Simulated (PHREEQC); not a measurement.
Part of a PHREEQC output (ion-association model, wateq4f.dat) (species under 1e-09 mol/kgw left out):

```
Initial solution 1.

-----------------------------Solution composition------------------------------

	Elements           Molality       Moles

	Cl                2.000e-02   2.000e-02
	K                 1.000e-04   1.000e-04
	Na                2.000e-02   2.000e-02
	P                 5.005e-02   5.005e-02

----------------------------Description of solution----------------------------

                                       pH  =   1.822      Charge balance
                                       pe  =   4.000
                        Activity of water  =   0.998
                 Ionic strength (mol/kgw)  =   3.752e-02
                       Mass of water (kg)  =   1.000e+00
                 Total alkalinity (eq/kg)  =  -4.995e-02
                       Temperature (°C)  =  25.00
                  Electrical balance (eq)  =   3.998e-17
 Percent error, 100*(Cat-|An|)/(Cat+|An|)  =   0.00
                               Iterations  =  11
                                  Total H  = 1.111625e+02
                                  Total O  = 5.570642e+01

----------------------------Distribution of species----------------------------

                                               Log       Log       Log    mole V
   Species          Molality    Activity  Molality  Activity     Gamma  cm³/mol

   H+              1.742e-02   1.507e-02    -1.759    -1.822    -0.063      0.00
   H2O             5.551e+01   9.982e-01     1.744    -0.001     0.000     18.07
Cl            2.000e-02
   Cl-             2.000e-02   1.663e-02    -1.699    -1.779    -0.080     (0)
K             1.000e-04
   K+              1.000e-04   8.313e-05    -4.000    -4.080    -0.080     (0)
Na            2.000e-02
   Na+             2.000e-02   1.679e-02    -1.699    -1.775    -0.076     (0)
   NaHPO4-         2.363e-09   1.995e-09    -8.627    -8.700    -0.074     (0)
P             5.005e-02
   H3PO4           3.253e-02   3.282e-02    -1.488    -1.484     0.004     (0)
   H2PO4-          1.752e-02   1.479e-02    -1.757    -1.830    -0.074     (0)
   HPO4-2          1.215e-07   6.092e-08    -6.915    -7.215    -0.300     (0)
   NaHPO4-         2.363e-09   1.995e-09    -8.627    -8.700    -0.074     (0)

------------------------------Saturation indices-------------------------------

  Phase               SI** log IAP   log K(298 K,   1 atm)

  H2(g)           -11.64    -14.79   -3.15  H2
  H2O(g)           -1.51     -0.00    1.51  H2O
  Halite           -5.14     -3.55    1.58  NaCl
  O2(g)           -59.90    -62.79   -2.89  O2

**For a gas, SI = log10(fugacity). Fugacity = pressure * phi / 1 atm.
  For ideal gases, phi = 1.
```

What share of the P does its main species hold, and what mean charge does dissolved P carry?

H3PO4 holds 65 % of the P; over all its species the charge per P is -0.35.

Precipitation was switched off in this run. Species that the database lacks are ignored. H3PO4, which wateq4f.dat lacks, is added to it with the constant of phreeqc.dat. Rows of some solids may be left out of the saturation table. The pe isn't typed and stays at its default of 4, so the indices of metals, sulfur and redox gases mean little.
